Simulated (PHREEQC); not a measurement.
Part of a PHREEQC output (ion-association model, phreeqc.dat) (species under 1e-09 mol/kgw left out):

```
Initial solution 1.

-----------------------------Solution composition------------------------------

	Elements           Molality       Moles

	Br                5.900e-02   5.900e-02
	K                 5.900e-02   5.900e-02
	N(-3)             6.200e-02   6.200e-02
	S(6)              3.100e-02   3.100e-02

----------------------------Description of solution----------------------------

                                       pH  =   5.496      Charge balance
                                       pe  =   4.000
    Specific Conductance (µS/cm,  25°C)  = 12935
                        Density (g/cm³)  =   1.00444
                               Volume (L)  =   1.00665
                        Activity of water  =   0.997
                 Ionic strength (mol/kgw)  =   1.357e-01
                       Mass of water (kg)  =   1.000e+00
                 Total alkalinity (eq/kg)  =   2.267e-17
                       Temperature (°C)  =  25.00
                  Electrical balance (eq)  =  -2.359e-16
 Percent error, 100*(Cat-|An|)/(Cat+|An|)  =  -0.00
                               Iterations  =   6
                                  Total H  = 1.112604e+02
                                  Total O  = 5.563022e+01

----------------------------Distribution of species----------------------------

                                               Log       Log       Log    mole V
   Species          Molality    Activity  Molality  Activity     Gamma  cm³/mol

   H+              3.929e-06   3.194e-06    -5.406    -5.496    -0.090      0.00
   OH-             4.280e-09   3.158e-09    -8.369    -8.501    -0.132     -3.64
   H2O             5.551e+01   9.966e-01     1.744    -0.002     0.000     18.07
Br            5.900e-02
   Br-             5.900e-02   4.296e-02    -1.229    -1.367    -0.138     24.86
K             5.900e-02
   K+              5.609e-02   4.159e-02    -1.251    -1.381    -0.130      9.28
   KSO4-           2.912e-03   2.241e-03    -2.536    -2.649    -0.114     34.42
N(-3)         6.200e-02
   NH4+            5.673e-02   4.070e-02    -1.246    -1.390    -0.144     18.20
   NH4SO4-         5.260e-03   4.022e-03    -2.279    -2.396    -0.117     38.26
   NH3             7.039e-06   7.262e-06    -5.152    -5.139     0.014     24.42
S(6)          3.100e-02
   SO4-2           2.283e-02   7.670e-03    -1.642    -2.115    -0.474     15.78
   NH4SO4-         5.260e-03   4.022e-03    -2.279    -2.396    -0.117     38.26
   KSO4-           2.912e-03   2.241e-03    -2.536    -2.649    -0.114     34.42
   HSO4-           3.115e-06   2.382e-06    -5.507    -5.623    -0.117     40.58

------------------------------Saturation indices-------------------------------

  Phase               SI** log IAP   log K(298 K,   1 atm)

  H2(g)           -19.04    -22.14   -3.10  H2
  H2O(g)           -1.50     -0.00    1.50  H2O
  NH3(g)           -6.94     -5.14    1.80  NH3
  O2(g)           -45.21    -48.10   -2.89  O2

**For a gas, SI = log10(fugacity). Fugacity = pressure * phi / 1 atm.
  For ideal gases, phi = 1.
```

What share of the N does its main species hold, and what mean charge does dissolved N carry?

NH4+ holds 92 % of the N; over all its species the charge per N is 0.83.

Precipitation was switched off in this run. Rows of some solids may be left out of the saturation table. The pe isn't typed and stays at its default of 4, so the indices of metals, sulfur and redox gases mean little. The printed conductance leaves out ions that have no diffusion coefficient in the database.
